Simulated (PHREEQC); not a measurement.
PHREEQC input (ion-association model, wateq4f.dat):

```
SOLUTION 1
  temp 25
  units mmol/kgw
  pH 7 charge
  F 2.018
  K 0.078
  Si 0.14
  S(6) 0.59
END
```

Output (species under 1e-10 mol/kgw left out):

```
Initial solution 1.

-----------------------------Solution composition------------------------------

	Elements           Molality       Moles

	F                 2.018e-03   2.018e-03
	K                 7.800e-05   7.800e-05
	S(6)              5.900e-04   5.900e-04
	Si                1.400e-04   1.400e-04

----------------------------Description of solution----------------------------

                                       pH  =   2.802      Charge balance
                                       pe  =   4.000
                        Activity of water  =   1.000
                 Ionic strength (mol/kgw)  =   2.287e-03
                       Mass of water (kg)  =   1.000e+00
                 Total alkalinity (eq/kg)  =  -3.120e-03
                       Temperature (°C)  =  25.00
                  Electrical balance (eq)  =   7.544e-15
 Percent error, 100*(Cat-|An|)/(Cat+|An|)  =   0.00
                               Iterations  =  11
                                  Total H  = 1.110159e+02
                                  Total O  = 5.550902e+01

----------------------------Distribution of species----------------------------

                                               Log       Log       Log    mole V
   Species          Molality    Activity  Molality  Activity     Gamma  cm³/mol

   H+              1.659e-03   1.579e-03    -2.780    -2.802    -0.021      0.00
   H2O             5.551e+01   9.999e-01     1.744    -0.000     0.000     18.07
F             2.018e-03
   HF              1.263e-03   1.264e-03    -2.898    -2.898     0.000     (0)
   F-              5.630e-04   5.338e-04    -3.249    -3.273    -0.023     (0)
   SiF6-2          2.962e-05   2.405e-05    -4.528    -4.619    -0.090     (0)
   H2F2            4.162e-06   4.164e-06    -5.381    -5.380     0.000     (0)
   HF2-            2.731e-06   2.589e-06    -5.564    -5.587    -0.023     (0)
K             7.800e-05
   K+              7.777e-05   7.374e-05    -4.109    -4.132    -0.023     (0)
   KSO4-           2.309e-07   2.193e-07    -6.637    -6.659    -0.022     (0)
S(6)          5.900e-04
   SO4-2           5.213e-04   4.232e-04    -3.283    -3.373    -0.091     (0)
   HSO4-           6.846e-05   6.496e-05    -4.165    -4.187    -0.023     (0)
   KSO4-           2.309e-07   2.193e-07    -6.637    -6.659    -0.022     (0)
Si            1.400e-04
   H4SiO4          1.104e-04   1.104e-04    -3.957    -3.957     0.000     (0)
   SiF6-2          2.962e-05   2.405e-05    -4.528    -4.619    -0.090     (0)

------------------------------Saturation indices-------------------------------

  Phase               SI** log IAP   log K(298 K,   1 atm)

  Chalcedony       -0.41     -3.96   -3.55  SiO2
  Cristobalite     -0.37     -3.96   -3.59  SiO2
  H2(g)           -13.60    -16.75   -3.15  H2
  H2O(g)           -1.51     -0.00    1.51  H2O
  O2(g)           -55.98    -58.87   -2.89  O2
  Quartz            0.02     -3.96   -3.98  SiO2
  Silicagel        -0.94     -3.96   -3.02  SiO2
  SiO2(a)          -1.25     -3.96   -2.71  SiO2

**For a gas, SI = log10(fugacity). Fugacity = pressure * phi / 1 atm.
  For ideal gases, phi = 1.
```

Precipitation was switched off in this run. Species that the database lacks are ignored. SiF6-2 is the database's only silicon fluoride. Rows of some solids may be left out of the saturation table. The pe isn't typed and stays at its default of 4, so the indices of metals, sulfur and redox gases mean little.
